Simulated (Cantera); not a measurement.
A perfectly stirred reactor is fed with C₂H₄ : O₂ : N₂ = 1 : 6.82 : 25.6 (molar parts), equivalence ratio 0.44, at 1.01 bar; it is adiabatic with a 450 K inlet, and is followed from long to short residence time, starting on the burning branch (τ in s: 0.2, 0.083, 0.035, 0.015, 0.0061, 0.0025, 0.0011, 0.00044, 0.00019, 7.8e-05, 3.3e-05, 1.4e-05, 5.7e-06).

Model: GRI-Mech 3.0 (53 species, 325 reactions), integrated in Cantera. GRI-Mech 3.0 was tuned for natural gas; its chemistry of ethylene as a main component is partial and can be far from experiment.

What does this change do: pressure from 1.01 bar to 0.610 bar?


```
quantity                                                                        before                                 after
------------------------------------------------  ------------------------------------  ------------------------------------
blow-out, bracketed by the residence times tried  burning at 0.440 ms, out at 0.190 ms  burning at 0.440 ms, out at 0.190 ms
x(C₂H₄) at τ = 0.200 s                                                         5.73e-6                               5.94e-6
x(O₂) at τ = 0.200 s                                                             0.114                                 0.114
x(H₂O₂) at τ = 0.200 s                                                         7.41e-8                               7.30e-8
x(H) at τ = 0.200 s                                                            5.78e-6                               1.54e-5
x(H₂O) at τ = 0.200 s                                                           0.0595                                0.0594
x(C₂H₄) at τ = 1.10 ms                                                        0.000116                              0.000132
x(O₂) at τ = 1.10 ms                                                             0.117                                 0.118
x(H₂O₂) at τ = 1.10 ms                                                         7.70e-7                               7.51e-7
x(H) at τ = 1.10 ms                                                           0.000562                               0.00117
x(H₂O) at τ = 1.10 ms                                                           0.0573                                0.0562
```

What does this change do: C2H4 1 to 0.79 parts?


```csv
quantity,before,after
"blow-out, bracketed by the residence times tried","burning at 0.440 ms, out at 0.190 ms","burning at 2.50 ms, out at 1.10 ms"
x(C₂H₄) at τ = 0.200 s,5.73e-6,1.25e-5
x(O₂) at τ = 0.200 s,0.114,0.134
x(H₂O₂) at τ = 0.200 s,7.41e-8,1.51e-7
x(H) at τ = 0.200 s,5.78e-6,2.54e-6
x(H₂O) at τ = 0.200 s,0.0595,0.0474
x(C₂H₄) at τ = 1.10 ms,0.000116,0.0238
x(O₂) at τ = 1.10 ms,0.117,0.205
x(H₂O₂) at τ = 1.10 ms,7.70e-7,<1e-12
x(H) at τ = 1.10 ms,0.000562,<1e-12
x(H₂O) at τ = 1.10 ms,0.0573,<1e-12
```
